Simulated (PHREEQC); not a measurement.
Make-up at 25 °C: 0.0049 mol/kgw SrCl2, 0.24 mol/kgw Na2SO4 and 0.00086 mol/kgw H4SiO4. Closed to the air; pH follows from the charge balance.

The numbers come from PHREEQC with the ion-association model, phreeqc.dat.

This is a speciation only: nothing precipitates in the calculation.

Q: Order these S species by the share of S that they hold, largest first: NaSO4-, SrSO4, SO4-2.

A: SO4-2 (70 %), NaSO4- (29 %), SrSO4 (1.2 %)

The pH is 6.68 and the ionic strength 0.584 mol/kgw. Saturation is exceeded, for instance for Celestite, Quartz (slow to form); the values hold only as long as no solid forms. Complexes and solids missing from the database can't appear.
